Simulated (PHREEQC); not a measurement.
Synthetic water in mg/kgw, 43 °C, pH 2.04, pe 11.5: Na 147; K 61.5; Ca 546; Mg 14.3; Cl 162; S(6) as SO4 4080; Sr 2.08; Al 0.783; Mn(2) 3.3; N(5) as NO3 0.375; Ba 8.25.

Valence states are taken as typed.

Equilibrium calculation in PHREEQC: ion-association model, wateq4f.dat.

This is a speciation only: nothing precipitates in the calculation.

Task: Estimate the ionic strength, charge-balance error.

Result: ionic strength 0.0767 mol/kgw; charge-balance error -28.2 %.

Task: In which forms is Mn present?

Result: Mn+2 54 %, MnSO4 46 % of the Mn.

Examples of supersaturated solids here: Barite. Others may be too. Away from 25 °C the constants follow the database's enthalpies or fits; those with neither stay at their 25 °C values.
